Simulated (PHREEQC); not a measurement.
## Silver or lead bath: an equilibrium model

Make-up at 25 °C: 0.00042 mol/kgw PbCl2 and 0.0002 mol/kgw HBF4. Closed to the air; pH follows from the charge balance.

Computed with PHREEQC (ion-association model, wateq4f.dat).

Q: Give the saturation index SI = log(IAP/K) of Matlockite (PbClF), Pb(OH)2 (Pb(OH)2), Cotunnite (PbCl2), before anything precipitates. Which could form?

A: Matlockite -0.48; Pb(OH)2 -4.95; Cotunnite -4.90. All of them are undersaturated. (pH 3.34.)

Real BF4- forms and hydrolyses slowly; the run takes it at equilibrium.
